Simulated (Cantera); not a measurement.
An adiabatic, constant-volume homogeneous reactor starts with CH4 : O2 : N2 : H2O = 1 : 1 : 3.76 : 0.44 (molar parts), at 1223 K and 290000 Pa.

Cantera simulation using GRI-Mech 3.0 (53 species, 325 reactions); the numbers are that mechanism's predictions, not measurements.

**Question.** Predict: time of steepest temperature rise; temperature at 5.00 s; equilibrium temperature; x(O2) at 5.00 s; x(H2O) at 5.00 s; x(H2O2) at 5.00 s; x(CH2O) at 5.00 s.

**Answer.** 
```json
{
 "time_of_steepest_temperature_rise": "20.1 ms",
 "temperature at 5.00 s": "2508 K",
 "equilibrium_temperature": "2508 K",
 "x(O2) at 5.00 s": "7.03e-6 (gas-phase equilibrium 7.03e-6)",
 "x(H2O) at 5.00 s": "0.177 (gas-phase equilibrium 0.177)",
 "x(H2O2) at 5.00 s": "8.88e-9 (gas-phase equilibrium 8.88e-9)",
 "x(CH2O) at 5.00 s": "5.15e-8 (gas-phase equilibrium 5.15e-8)"
}
```
